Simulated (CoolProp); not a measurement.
The fluid at 249 K and 0.417 MPa is compressed adiabatically to 1.7 MPa with isentropic efficiency 0.7. The same conditions are run with several fluids, on thermodynamics alone (safety and materials aside).

Values from CoolProp's reference Helmholtz-energy equation of state of each fluid (CHF3 (R23): Penoncello 2003; nitrous oxide: Lemmon 2006; CF4 (R14): Platzer 1990; C2F6 (R116): Lemmon 2006). The equations of Platzer and Polt are older, rougher fits.

Question: Rank CHF3 (R23), nitrous oxide, CF4 (R14), C2F6 (R116) by work (kJ/kg), highest first.

Answer: nitrous oxide (106), CHF3 (R23) (62.1), CF4 (R14) (50.6), C2F6 (R116) (27.6)

```
fluid          final temperature (K)  final density (kg/m³)
-------------  ---------------------  ---------------------
CHF3 (R23)                     342.3                   45.6
nitrous oxide                  373.4                   25.2
CF4 (R14)                      328.4                   57.2
C2F6 (R116)                    298.8                    119
```
